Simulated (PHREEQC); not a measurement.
Part of a PHREEQC output (ion-association model, phreeqc.dat) (species under 1e-09 mol/kgw left out):

```
Initial solution 1.

-----------------------------Solution composition------------------------------

	Elements           Molality       Moles

	C(4)              1.345e-05   1.345e-05  Equilibrium with CO2(g)
	F                 4.211e-01   4.211e-01
	N(-3)             1.100e-03   1.100e-03
	Si                2.500e-04   2.500e-04

----------------------------Description of solution----------------------------

                                       pH  =   1.604      Charge balance
                                       pe  =   4.000
    Specific Conductance (µS/cm,  25°C)  = 9544
                        Density (g/cm³)  =   1.00042
                               Volume (L)  =   1.00803
                        Activity of water  =   0.993
                 Ionic strength (mol/kgw)  =   2.980e-02
                       Mass of water (kg)  =   1.000e+00
                 Total alkalinity (eq/kg)  =  -4.200e-01
                       Total CO2 (mol/kg)  =   1.345e-05
                       Temperature (°C)  =  25.00
                  Electrical balance (eq)  =   1.128e-17
 Percent error, 100*(Cat-|An|)/(Cat+|An|)  =   0.00
                               Iterations  =  22
                                  Total H  = 1.114358e+02
                                  Total O  = 5.550624e+01

----------------------------Distribution of species----------------------------

                                               Log       Log       Log    mole V
   Species          Molality    Activity  Molality  Activity     Gamma  cm³/mol

   H+              2.845e-02   2.487e-02    -1.546    -1.604    -0.058      0.00
   H2O             5.551e+01   9.927e-01     1.744    -0.003     0.000     18.07
C(4)          1.345e-05
   CO2             1.345e-05   1.355e-05    -4.871    -4.868     0.003     34.43
F             4.211e-01
   HF              3.734e-01   3.760e-01    -0.428    -0.425     0.003     12.50
   HF2-            1.711e-02   1.454e-02    -1.767    -1.837    -0.071     22.19
   F-              1.194e-02   1.008e-02    -1.923    -1.997    -0.073     -1.18
   SiF6-2          2.500e-04   1.329e-04    -3.602    -3.876    -0.274     43.10
N(-3)         1.100e-03
   NH4+            1.100e-03   9.211e-04    -2.959    -3.036    -0.077     18.08
Si            2.500e-04
   SiF6-2          2.500e-04   1.329e-04    -3.602    -3.876    -0.274     43.10

------------------------------Saturation indices-------------------------------

  Phase               SI** log IAP   log K(298 K,   1 atm)

  Chalcedony      -12.12    -15.67   -3.55  SiO2
  CO2(g)           -3.40     -4.87   -1.47  CO2	 Pressure   0.0 atm, phi 1.000
  H2(g)           -11.26    -14.36   -3.10  H2
  H2O(g)           -1.51     -0.00    1.50  H2O
  NH3(g)          -12.47    -10.68    1.80  NH3
  O2(g)           -60.78    -63.67   -2.89  O2
  Quartz          -11.69    -15.67   -3.98  SiO2
  SiO2(a)         -12.95    -15.67   -2.71  SiO2

**For a gas, SI = log10(fugacity). Fugacity = pressure * phi / 1 atm.
  For ideal gases, phi = 1.
```

Task: What share of the F does its main species hold, and what mean charge does dissolved F carry?

Result: HF holds 89 % of the F; over all its species the charge per F is -0.07.

Precipitation was switched off in this run. SiF6-2 is the database's only silicon fluoride. Rows of some solids may be left out of the saturation table. The pe isn't typed and stays at its default of 4, so the indices of metals, sulfur and redox gases mean little. The printed conductance leaves out ions that have no diffusion coefficient in the database.
